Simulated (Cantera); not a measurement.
An isothermal, constant-pressure homogeneous reactor starts with CH4 : CO2 : H2 = 1 : 1 : 0.1 (molar parts), at 1500 K and 9.10 bar. Integrator tolerance rtol = 1e-08.

Detailed kinetics in Cantera: GRI-Mech 3.0 (53 species, 325 reactions).

Q: What does this change do: CH4 1 to 0.12 parts?

A: 
```
quantity                                               before                                     after
------------------  -----------------------------------------  ----------------------------------------
x(CH4) at 30.0 s       0.0998 (gas-phase equilibrium 0.00550)  0.000167 (gas-phase equilibrium 1.16e-7)
x(CO2) at 30.0 s       0.0391 (gas-phase equilibrium 0.00150)       0.426 (gas-phase equilibrium 0.425)
x(H2) at 30.0 s           0.336 (gas-phase equilibrium 0.503)     0.0551 (gas-phase equilibrium 0.0553)
x(OH) at 30.0 s      2.23e-8 (gas-phase equilibrium 9.50e-10)   1.25e-7 (gas-phase equilibrium 1.27e-7)
x(H2O2) at 30.0 s       <1e-12 (gas-phase equilibrium <1e-12)     <1e-12 (gas-phase equilibrium <1e-12)
x(CH2) at 30.0 s    1.82e-10 (gas-phase equilibrium 6.32e-12)   1.18e-12 (gas-phase equilibrium <1e-12)
x(CH2CO) at 30.0 s    2.86e-6 (gas-phase equilibrium 9.98e-8)  1.55e-8 (gas-phase equilibrium 1.35e-11)
```

Q: What does this change do: temperature 1500 to 1200 K?

A: 
```
quantity                                               before                                      after
------------------  -----------------------------------------  -----------------------------------------
x(CH4) at 30.0 s       0.0998 (gas-phase equilibrium 0.00550)       0.455 (gas-phase equilibrium 0.0480)
x(CO2) at 30.0 s       0.0391 (gas-phase equilibrium 0.00150)       0.452 (gas-phase equilibrium 0.0209)
x(H2) at 30.0 s           0.336 (gas-phase equilibrium 0.503)       0.0452 (gas-phase equilibrium 0.438)
x(OH) at 30.0 s      2.23e-8 (gas-phase equilibrium 9.50e-10)  2.85e-11 (gas-phase equilibrium 2.15e-11)
x(H2O2) at 30.0 s       <1e-12 (gas-phase equilibrium <1e-12)      <1e-12 (gas-phase equilibrium <1e-12)
x(CH2) at 30.0 s    1.82e-10 (gas-phase equilibrium 6.32e-12)      <1e-12 (gas-phase equilibrium <1e-12)
x(CH2CO) at 30.0 s    2.86e-6 (gas-phase equilibrium 9.98e-8)    1.27e-7 (gas-phase equilibrium 4.77e-8)
```
